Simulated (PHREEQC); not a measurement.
PHREEQC input (ion-association model, wateq4f.dat):

```
SOLUTION 1
  temp 25
  units mol/kgw
  pH 7 charge
  S(6) 0.17049
  Zn 0.00049
  Cl 0.000198
  Mg 9.9e-05
END
```

Output (species under 1e-12 mol/kgw left out):

```
Initial solution 1.

-----------------------------Solution composition------------------------------

	Elements           Molality       Moles

	Cl                1.980e-04   1.980e-04
	Mg                9.900e-05   9.900e-05
	S(6)              1.705e-01   1.705e-01
	Zn                4.900e-04   4.900e-04

----------------------------Description of solution----------------------------

                                       pH  =   0.811      Charge balance
                                       pe  =   4.000
                        Activity of water  =   0.994
                 Ionic strength (mol/kgw)  =   2.205e-01
                       Mass of water (kg)  =   1.000e+00
                 Total alkalinity (eq/kg)  =  -3.400e-01
                       Temperature (°C)  =  25.00
                  Electrical balance (eq)  =   4.484e-12
 Percent error, 100*(Cat-|An|)/(Cat+|An|)  =   0.00
                               Iterations  =  10
                                  Total H  = 1.113524e+02
                                  Total O  = 5.618818e+01

----------------------------Distribution of species----------------------------

                                               Log       Log       Log    mole V
   Species          Molality    Activity  Molality  Activity     Gamma  cm³/mol

   H+              1.946e-01   1.544e-01    -0.711    -0.811    -0.100      0.00
   H2O             5.551e+01   9.938e-01     1.744    -0.003     0.000     18.07
Cl            1.980e-04
   Cl-             1.979e-04   1.394e-04    -3.703    -3.856    -0.152     (0)
   ZnCl+           5.162e-08   3.670e-08    -7.287    -7.435    -0.148     (0)
   ZnCl2           5.093e-12   5.358e-12   -11.293   -11.271     0.022     (0)
Mg            9.900e-05
   Mg+2            6.500e-05   2.181e-05    -4.187    -4.661    -0.474     (0)
   MgSO4           3.400e-05   3.577e-05    -4.469    -4.446     0.022     (0)
S(6)          1.705e-01
   HSO4-           1.454e-01   1.050e-01    -0.837    -0.979    -0.141     (0)
   SO4-2           2.480e-02   6.995e-03    -1.606    -2.155    -0.550     (0)
   ZnSO4           1.524e-04   1.604e-04    -3.817    -3.795     0.022     (0)
   MgSO4           3.400e-05   3.577e-05    -4.469    -4.446     0.022     (0)
   Zn(SO4)2-2      2.998e-05   9.119e-06    -4.523    -5.040    -0.517     (0)
Zn            4.900e-04
   Zn+2            3.075e-04   9.781e-05    -3.512    -4.010    -0.498     (0)
   ZnSO4           1.524e-04   1.604e-04    -3.817    -3.795     0.022     (0)
   Zn(SO4)2-2      2.998e-05   9.119e-06    -4.523    -5.040    -0.517     (0)
   ZnCl+           5.162e-08   3.670e-08    -7.287    -7.435    -0.148     (0)
   ZnCl2           5.093e-12   5.358e-12   -11.293   -11.271     0.022     (0)

------------------------------Saturation indices-------------------------------

  Phase               SI** log IAP   log K(298 K,   1 atm)

  Bianchite        -4.42     -6.18   -1.76  ZnSO4:6H2O
  Brucite         -19.88     -3.04   16.84  Mg(OH)2
  Epsomite         -4.70     -6.84   -2.14  MgSO4:7H2O
  Goslarite        -4.22     -6.18   -1.96  ZnSO4:7H2O
  H2(g)            -9.62    -12.77   -3.15  H2
  H2O(g)           -1.51     -0.00    1.51  H2O
  O2(g)           -63.95    -66.84   -2.89  O2
  Zincite(c)      -13.53     -2.39   11.14  ZnO
  Zincosite        -9.17     -6.16    3.01  ZnSO4
  Zn(OH)2-a       -14.84     -2.39   12.45  Zn(OH)2
  Zn(OH)2-b       -14.14     -2.39   11.75  Zn(OH)2
  Zn(OH)2-c       -14.59     -2.39   12.20  Zn(OH)2
  Zn(OH)2-e       -13.89     -2.39   11.50  Zn(OH)2
  Zn(OH)2-g       -14.10     -2.39   11.71  Zn(OH)2
  Zn2(OH)2SO4     -16.06     -8.56    7.50  Zn2(OH)2SO4
  Zn2(OH)3Cl      -24.65     -9.45   15.20  Zn2(OH)3Cl
  Zn3O(SO4)2      -33.74    -14.72   19.02  ZnO:2ZnSO4
  Zn4(OH)6SO4     -41.74    -13.34   28.40  Zn4(OH)6SO4
  Zn5(OH)8Cl2     -59.79    -21.29   38.50  Zn5(OH)8Cl2
  ZnCl2           -18.75    -11.72    7.03  ZnCl2
  ZnMetal         -37.77    -12.01   25.76  Zn
  ZnO(a)          -13.70     -2.39   11.31  ZnO
  ZnSO4:H2O        -5.60     -6.17   -0.57  ZnSO4:H2O

**For a gas, SI = log10(fugacity). Fugacity = pressure * phi / 1 atm.
  For ideal gases, phi = 1.
```

Precipitation was switched off in this run. Rows of some solids may be left out of the saturation table. The pe isn't typed and stays at its default of 4, so the indices of metals, sulfur and redox gases mean little.
